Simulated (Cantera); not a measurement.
A closed system holds: 1 mol AlCl3, 0.4 mol O2, a varied amount of H2, 5.4 mol HCl, at 1.33 mbar.

Cantera equilibrium calculation (NASA polynomials, part measured and part estimated; ideal gas, pure solids and liquids). Candidate condensed phases: Al, AlCl3, Al2O3, H2O; 29 gas species. The tables' values for AlCl2 are old estimates. The numbers say what is thermodynamically allowed, not how fast it happens.

Question: What condenses at these points (T in K, n(H2) in mol): (2150, 140); (1550, 190); (2150, 190); (1400, 16); (1850, 11)?

Answer: 
```csv
T (K),n(H2) in mol,condensed phases,Al condensed (%)
2150,140,gas only,0.0
1550,190,Al2O3,53.0
2150,190,gas only,0.0
1400,16,Al2O3,53.3
1850,11,Al2O3,51.9
```
